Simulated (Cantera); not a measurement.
Input (Python, Cantera) and output of one run.

```python
import numpy as np
import cantera as ct

gas_names = """
    O2 N2
""".split()
cond_names = """
    AL(L) ALN(s) AL2O3(a)
""".split()


# ... load() reads the species with a 1 bar reference pressure and builds the phases ...
species = {s.name: s for s in load("nasa_gas.yaml", gas_names) + load("nasa_condensed.yaml", cond_names)}
T = 1900
g = {n: (s.thermo.h(T) - T * s.thermo.s(T)) / (ct.gas_constant * T * np.log(10)) for n, s in species.items()}
valid = cond_names  # the entries whose range holds T


def stable(la, lb):
    # potentials (over RT ln 10) of the two non-metals from log10 p(O2) and log10 p(N2) in bar
    mu = {}
    mu["O"] = (g["O2"] + la) / 2
    mu["N"] = (g["N2"] + lb) / 2
    cost = {}
    for n in valid:
        c = species[n].composition
        cost[n] = (g[n] - sum(c.get(e, 0) * m for e, m in mu.items())) / c["Al"]
    return min(cost, key=cost.get)


results = []
for lb in [0, -1.2, -2.4, -3.5, -4.7, -5.9, -7.1, -8.3, -9.5, -10.6, -11.8, -13]:
    row = [stable(la, lb) for la in [-18, -16.7, -15.4, -14.1, -12.9, -11.6, -10.3, -9, -7.7, -6.4, -5.1, -3.9, -2.6, -1.3, 0]]
    results.append(row)
    print(f"{lb:6.1f}  " + " ".join(f"{valid.index(n):x}" for n in row))
print("key: " + ", ".join(f"{i:x} {n}" for i, n in enumerate(valid)))
```

It prints:

```
   0.0  1 1 2 2 2 2 2 2 2 2 2 2 2 2 2
  -1.2  1 1 2 2 2 2 2 2 2 2 2 2 2 2 2
  -2.4  1 2 2 2 2 2 2 2 2 2 2 2 2 2 2
  -3.5  1 2 2 2 2 2 2 2 2 2 2 2 2 2 2
  -4.7  2 2 2 2 2 2 2 2 2 2 2 2 2 2 2
  -5.9  2 2 2 2 2 2 2 2 2 2 2 2 2 2 2
  -7.1  2 2 2 2 2 2 2 2 2 2 2 2 2 2 2
  -8.3  2 2 2 2 2 2 2 2 2 2 2 2 2 2 2
  -9.5  2 2 2 2 2 2 2 2 2 2 2 2 2 2 2
 -10.6  2 2 2 2 2 2 2 2 2 2 2 2 2 2 2
 -11.8  2 2 2 2 2 2 2 2 2 2 2 2 2 2 2
 -13.0  2 2 2 2 2 2 2 2 2 2 2 2 2 2 2
key: 0 AL(L), 1 ALN(s), 2 AL2O3(a)
```

Source: NASA polynomial tables (part measured, part estimated), evaluated in Cantera.
